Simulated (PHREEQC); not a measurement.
Part of a PHREEQC output (ion-association model, phreeqc.dat) (species under 1e-09 mol/kgw left out):

```
Initial solution 1.

-----------------------------Solution composition------------------------------

	Elements           Molality       Moles

	Cu(2)             3.100e-03   3.100e-03
	S(6)              1.911e-01   1.911e-01

----------------------------Description of solution----------------------------

                                       pH  =   0.807      Charge balance
                                       pe  =   4.000
    Specific Conductance (µS/cm,  60°C)  = 118134
                        Density (g/cm³)  =   0.99437
                               Volume (L)  =   1.02470
                        Activity of water  =   0.993
                 Ionic strength (mol/kgw)  =   2.205e-01
                       Mass of water (kg)  =   1.000e+00
                 Total alkalinity (eq/kg)  =  -3.760e-01
                       Temperature (°C)  =  60.00
                  Electrical balance (eq)  =  -2.413e-14
 Percent error, 100*(Cat-|An|)/(Cat+|An|)  =  -0.00
                               Iterations  =  11
                                  Total H  = 1.113884e+02
                                  Total O  = 5.627062e+01

----------------------------Distribution of species----------------------------

                                               Log       Log       Log    mole V
   Species          Molality    Activity  Molality  Activity     Gamma  cm³/mol

   H+              1.993e-01   1.561e-01    -0.700    -0.807    -0.106      0.00
   H2O             5.551e+01   9.933e-01     1.744    -0.003     0.000     18.32
Cu(2)         3.100e-03
   Cu+2            2.466e-03   7.314e-04    -2.608    -3.136    -0.528    -26.24
   CuSO4           6.338e-04   6.668e-04    -3.198    -3.176     0.022     15.99
S(6)          1.911e-01
   HSO4-           1.767e-01   1.285e-01    -0.753    -0.891    -0.138     41.92
   SO4-2           1.377e-02   3.597e-03    -1.861    -2.444    -0.583     18.30
   CuSO4           6.338e-04   6.668e-04    -3.198    -3.176     0.022     15.99

------------------------------Saturation indices-------------------------------

  Phase               SI** log IAP   log K(333 K,   1 atm)

  H2(g)            -9.76    -12.90   -3.14  H2
  H2O(g)           -0.71     -0.00    0.71  H2O
  O2(g)           -53.42    -56.48   -3.06  O2

**For a gas, SI = log10(fugacity). Fugacity = pressure * phi / 1 atm.
  For ideal gases, phi = 1.
```

Q: What share of the Cu does its main species hold, and what mean charge does dissolved Cu carry?

A: Cu+2 holds 80 % of the Cu; over all its species the charge per Cu is 1.59.

Precipitation was switched off in this run. Species that the database lacks are ignored. Constants without temperature data keep their 25 °C values here. Rows of some solids may be left out of the saturation table. The pe isn't typed and stays at its default of 4, so the indices of metals, sulfur and redox gases mean little. Solids whose constants lack an enthalpy keep their 25 °C log K in the table.
